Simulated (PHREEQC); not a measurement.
0.16 g of hydrous ferric oxide (600 m²/g; 0.2 weak and 0.005 strong sites per Fe, Dzombak-Morel constants, diffuse double layer) in 1 kg of water with 0.3 mol/kgw of an inert sodium salt and 0.58 mmol/kgw CuSO4, at 25 °C; the pH is set by adding NaOH or the inert anion's acid. Oxygen is held at 0.21 atm. The system is closed to CO2. No solid was allowed to form.

The series has 13 steps of pH, from 4 to 10.

All values are PHREEQC results (ion-association model, wateq4f.dat), not measurements.

At which pH does the surface charge pass through zero?

Near pH 9.9.

Along this series the solution becomes supersaturated in solids that the run did not let form, among them Tenorite, Brochantite, Antlerite. Complexes and solids missing from the database can't appear. The database's constant for dissolved Cu(OH)2 is higher than later reviews accept.
